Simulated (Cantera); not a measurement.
What does this Cantera script print?

```python
import numpy as np
import cantera as ct

gas_names = """
    C CF CF2 CF3 CF4 C2 C2F2 C2F4 C3 C4 C5 F F2
""".split()
cond_names = """
    C(gr)
""".split()


# ... load() reads the species with a 1 bar reference pressure and builds the phases ...
atoms = {
    'c-C4F8': {'C': 4, 'F': 8},
    'F2': {'F': 2},
}
top_T = {'C(gr)': 4500}  # K; cautious upper limits of use, not melting points


# ... equilibrate(T, P, feed) seeds the gas with the atoms and calls Mixture.equilibrate('TP', solver="vcs", rtol=1e-11, max_steps=5000) ...
results = []
feed = {'c-C4F8': 1, 'F2': 2.3}  # mol
P = 4.6  # Pa
for T in [1023, 1073, 1123, 1173, 1223, 1273, 1323, 1373, 1423, 1473, 1523, 1573, 1623]:
    mix = equilibrate(T, P, feed)
    results.append((T, P, feed, dict(zip(mix.species_names, mix.species_moles))))

top = {s: max(r[3][s] / sum(r[3][g] for g in gas_names) for r in results) for s in gas_names}
cols = sorted((s for s in top if top[s] > 1e-06), key=lambda s: -top[s])[:6]
seen = [c for c in cond_names if any(r[3].get(c, 0) > 1e-12 for r in results)]
print("log10 of partial pressures in bar; condensed amounts in mol")
print(f"{'T/K':>10s}" + "".join(f"{s[:9]:>10s}" for s in cols + seen))
for T, P, feed, n in results:
    ng = sum(n[g] for g in gas_names)
    print(f"{T:10.4g}" + "".join(f"{np.log10(max(n[s] / ng * P / 1e5, 1e-99)):10.3f}" for s in cols)
          + "".join(f"{n.get(c, 0):10.4g}" for c in seen))
```

Output:

```
log10 of partial pressures in bar; condensed amounts in mol
       T/K       CF4       CF2         F       CF3        CF     C(gr)
      1023    -4.337   -11.104   -11.924   -11.454   -18.474      0.85
      1073    -4.337   -10.432   -11.172   -10.911   -17.313      0.85
      1123    -4.337    -9.820   -10.487   -10.416   -16.257      0.85
      1173    -4.337    -9.262    -9.860    -9.964   -15.291      0.85
      1223    -4.337    -8.749    -9.285    -9.549   -14.405    0.8499
      1273    -4.337    -8.278    -8.754    -9.167   -13.588    0.8498
      1323    -4.337    -7.842    -8.264    -8.815   -12.834    0.8496
      1373    -4.338    -7.439    -7.809    -8.488   -12.136     0.849
      1423    -4.339    -7.065    -7.386    -8.185   -11.487    0.8476
      1473    -4.340    -6.718    -6.992    -7.903   -10.883     0.845
      1523    -4.344    -6.394    -6.624    -7.642   -10.319    0.8398
      1573    -4.350    -6.093    -6.281    -7.400    -9.792    0.8303
      1623    -4.363    -5.815    -5.960    -7.178    -9.300    0.8139
```

These are equilibrium values from Cantera (NASA tables, ideal gas, pure condensed phases), not measurements of a reactor. The feed counts by its element totals alone. Gases not in the tables: C2F6 and larger saturated fluorocarbons.
